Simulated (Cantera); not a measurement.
Cantera with NASA thermochemical tables; ideal gases at 1 bar, condensed phases pure. Values are per mole of reaction as written; species without (g) are pure solids or liquids, kept so even where they would boil at 1 bar.

2 B + BF₃(g) + O₃(g) → B₃O₃F₃(g)

| T (K) | ΔH° (kJ) | ΔS° (J/K) | ΔG° (kJ) | log10 K | condensed phases |
|---|---|---|---|---|---|
| 300 | -1371.3 | -162.6 | -1322.5 | 230.27 | B(s) |
| 2398 | -1470.0 | -199.6 | -991.4 | 21.60 | B(l) |
| 2448 | … | … | … | … | B(l) |
| 2498 | … | … | … | … | B(l) |
| 2548 | … | … | … | … | B(l) |
| 2598 | -1474.2 | -201.2 | -951.3 | 19.13 | B(l) |
| 2648 | … | … | … | … | B(l) |
| 2698 | -1476.6 | -202.1 | -931.2 | 18.03 | B(l) |

Question: Complete the blanks.

Answer: 
- 2448, ΔH° (kJ): -1470.9
- 2448, ΔS° (J/K): -200.0
- 2448, ΔG° (kJ): -981.4
- 2448, log10 K: 20.94
- 2498, ΔH° (kJ): -1472.0
- 2498, ΔS° (J/K): -200.4
- 2498, ΔG° (kJ): -971.4
- 2498, log10 K: 20.31
- 2548, ΔH° (kJ): -1473.0
- 2548, ΔS° (J/K): -200.8
- 2548, ΔG° (kJ): -961.4
- 2548, log10 K: 19.71
- 2648, ΔH° (kJ): -1475.3
- 2648, ΔS° (J/K): -201.7
- 2648, ΔG° (kJ): -941.3
- 2648, log10 K: 18.57
